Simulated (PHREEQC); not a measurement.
PHREEQC input (ion-association model, wateq4f.dat):

```
SOLUTION_MASTER_SPECIES
  Tma  Tma+  0  Tma  74.145  # tetramethylammonium, taken as a free cation
SOLUTION_SPECIES
  Tma+ = Tma+
    -log_k 0
    -gamma 4.0 0
SOLUTION 1
  temp 40
  units mmol/kgw
  pH 7 charge
  F 2.2
  Tma 0.8
  Si 0.0046
  S(6) 2
  N(-3) 4
END
```

Output (species under 1e-12 mol/kgw left out):

```
Initial solution 1.

-----------------------------Solution composition------------------------------

	Elements           Molality       Moles

	F                 2.200e-03   2.200e-03
	N(-3)             4.000e-03   4.000e-03
	S(6)              2.000e-03   2.000e-03
	Si                4.600e-06   4.600e-06
	Tma               8.000e-04   8.000e-04

----------------------------Description of solution----------------------------

                                       pH  =   3.413      Charge balance
                                       pe  =   4.000
                        Activity of water  =   1.000
                 Ionic strength (mol/kgw)  =   7.012e-03
                       Mass of water (kg)  =   1.000e+00
                 Total alkalinity (eq/kg)  =  -1.400e-03
                       Temperature (°C)  =  40.00
                  Electrical balance (eq)  =   3.361e-18
 Percent error, 100*(Cat-|An|)/(Cat+|An|)  =   0.00
                               Iterations  =  11
                                  Total H  = 1.110299e+02
                                  Total O  = 5.551423e+01

----------------------------Distribution of species----------------------------

                                               Log       Log       Log    mole V
   Species          Molality    Activity  Molality  Activity     Gamma  cm³/mol

   H+              4.187e-04   3.862e-04    -3.378    -3.413    -0.035      0.00
   OH-             8.129e-11   7.414e-11   -10.090   -10.130    -0.040     (0)
   H2O             5.551e+01   9.998e-01     1.744    -0.000     0.000     18.16
F             2.200e-03
   F-              1.289e-03   1.176e-03    -2.890    -2.930    -0.040     (0)
   HF              8.978e-04   8.992e-04    -3.047    -3.046     0.001     (0)
   HF2-            4.866e-06   4.438e-06    -5.313    -5.353    -0.040     (0)
   H2F2            1.206e-06   1.208e-06    -5.918    -5.918     0.001     (0)
   SiF6-2          1.519e-07   1.065e-07    -6.819    -6.973    -0.154     (0)
N(-3)         4.000e-03
   NH4+            3.934e-03   3.593e-03    -2.405    -2.445    -0.039     (0)
   NH4SO4-         6.587e-05   6.028e-05    -4.181    -4.220    -0.039     (0)
   NH3             1.451e-08   1.451e-08    -7.838    -7.838     0.000     (0)
S(6)          2.000e-03
   SO4-2           1.859e-03   1.302e-03    -2.731    -2.885    -0.154     (0)
   HSO4-           7.560e-05   6.911e-05    -4.121    -4.160    -0.039     (0)
   NH4SO4-         6.587e-05   6.028e-05    -4.181    -4.220    -0.039     (0)
Si            4.600e-06
   H4SiO4          4.448e-06   4.455e-06    -5.352    -5.351     0.001     (0)
   SiF6-2          1.519e-07   1.065e-07    -6.819    -6.973    -0.154     (0)
   H3SiO4-         2.994e-12   2.734e-12   -11.524   -11.563    -0.040     (0)
Tma           8.000e-04
   Tma+            8.000e-04   7.304e-04    -3.097    -3.136    -0.040     (0)

------------------------------Saturation indices-------------------------------

  Phase               SI** log IAP   log K(313 K,   1 atm)

  Chalcedony       -1.97     -5.35   -3.39  SiO2
  Cristobalite     -1.96     -5.35   -3.39  SiO2
  H2(g)           -14.83    -18.04   -3.21  H2
  H2O(g)           -1.14     -0.00    1.14  H2O
  NH3(g)           -9.32     -7.84    1.48  NH3
  O2(g)           -48.71    -51.69   -2.98  O2
  Quartz           -1.58     -5.35   -3.77  SiO2
  Silicagel        -2.49     -5.35   -2.86  SiO2
  SiO2(a)          -2.76     -5.35   -2.59  SiO2

**For a gas, SI = log10(fugacity). Fugacity = pressure * phi / 1 atm.
  For ideal gases, phi = 1.
```

No solid was allowed to form. (CH3)4N+ isn't in the database: it is added as a free cation with an ion size of 4 Å. Constants without temperature data keep their 25 °C values here. SiF6-2 is the database's only silicon fluoride. Rows of some solids may be left out of the saturation table. The pe isn't typed and stays at its default of 4, so the indices of metals, sulfur and redox gases mean little. Solids whose constants lack an enthalpy keep their 25 °C log K in the table.
